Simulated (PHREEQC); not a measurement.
Part of a PHREEQC output (ion-association model, phreeqc.dat) (species under 1e-09 mol/kgw left out):

```
Initial solution 1.

-----------------------------Solution composition------------------------------

	Elements           Molality       Moles

	C(4)              2.300e-05   2.300e-05
	Na                2.646e-03   2.646e-03
	P                 2.600e-03   2.600e-03

----------------------------Description of solution----------------------------

                                       pH  =   5.348      Charge balance
                                       pe  =   4.000
    Specific Conductance (µS/cm,  60°C)  = 402
                        Density (g/cm³)  =   0.98342
                               Volume (L)  =   1.01718
                        Activity of water  =   1.000
                 Ionic strength (mol/kgw)  =   2.701e-03
                       Mass of water (kg)  =   1.000e+00
                 Total alkalinity (eq/kg)  =   4.600e-05
                       Total CO2 (mol/kg)  =   2.300e-05
                       Temperature (°C)  =  60.00
                  Electrical balance (eq)  =   1.884e-15
 Percent error, 100*(Cat-|An|)/(Cat+|An|)  =   0.00
                               Iterations  =   9
                                  Total H  = 1.110176e+02
                                  Total O  = 5.551667e+01

----------------------------Distribution of species----------------------------

                                               Log       Log       Log    mole V
   Species          Molality    Activity  Molality  Activity     Gamma  cm³/mol

   H+              4.747e-06   4.487e-06    -5.324    -5.348    -0.025      0.00
   OH-             2.288e-08   2.152e-08    -7.641    -7.667    -0.027     -3.92
   H2O             5.551e+01   9.999e-01     1.744    -0.000     0.000     18.32
C(4)          2.300e-05
   CO2             2.051e-05   2.052e-05    -4.688    -4.688     0.000     36.19
   HCO3-           2.488e-06   2.344e-06    -5.604    -5.630    -0.026     25.81
   NaHCO3          2.748e-09   2.749e-09    -8.561    -8.561     0.000      1.80
Na            2.646e-03
   Na+             2.646e-03   2.490e-03    -2.577    -2.604    -0.026     -0.25
   NaHPO4-         2.040e-07   1.922e-07    -6.690    -6.716    -0.026     32.76
   NaHCO3          2.748e-09   2.749e-09    -8.561    -8.561     0.000      1.80
P             2.600e-03
   H2PO4-          2.547e-03   2.400e-03    -2.594    -2.620    -0.026     32.20
   HPO4-2          5.033e-05   3.958e-05    -4.298    -4.403    -0.104      4.78
   H3PO4           2.301e-06   2.303e-06    -5.638    -5.638     0.000     48.67
   NaHPO4-         2.040e-07   1.922e-07    -6.690    -6.716    -0.026     32.76

------------------------------Saturation indices-------------------------------

  Phase               SI** log IAP   log K(333 K,   1 atm)

  CO2(g)           -2.90     -4.69   -1.78  CO2
  H2(g)           -18.84    -21.98   -3.14  H2
  H2O(g)           -0.71     -0.00    0.71  H2O
  O2(g)           -35.24    -38.31   -3.06  O2

**For a gas, SI = log10(fugacity). Fugacity = pressure * phi / 1 atm.
  For ideal gases, phi = 1.
```

What share of the C does its main species hold, and what mean charge does dissolved C carry?

CO2 holds 89 % of the C; over all its species the charge per C is -0.11.

Precipitation was switched off in this run. Complexes and solids missing from the database can't appear. At this temperature some constants are extrapolated from 25 °C, and those without enthalpy data are left unchanged. Rows of some solids may be left out of the saturation table. The pe isn't typed and stays at its default of 4, so the indices of metals, sulfur and redox gases mean little. Solids whose constants lack an enthalpy keep their 25 °C log K in the table.
